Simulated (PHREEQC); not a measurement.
Dissolve 0.0018 mol/kgw Na2HAsO4, 0.041 mol/kgw NH3 and 0.028 mol/kgw FeCl3 at 30 °C. Closed to the air; pH follows from the charge balance.

The numbers come from PHREEQC with the ion-association model, wateq4f.dat.

Task: Give the saturation index SI = log(IAP/K) of Scorodite (FeAsO4:2H2O), Halite (NaCl), Fe(OH)3(a) (Fe(OH)3), Hematite (Fe2O3), Goethite (FeOOH), before anything precipitates. Which could form?

Result: Scorodite +1.95; Halite -5.37; Fe(OH)3(a) +2.98; Hematite +20.12; Goethite +9.04. Supersaturated: Scorodite, Fe(OH)3(a), Hematite, Goethite. (pH 4.55.)

The database's scorodite may be far more soluble than the real mineral, and it has no iron arsenate complexes; the constant wasn't checked at its source.
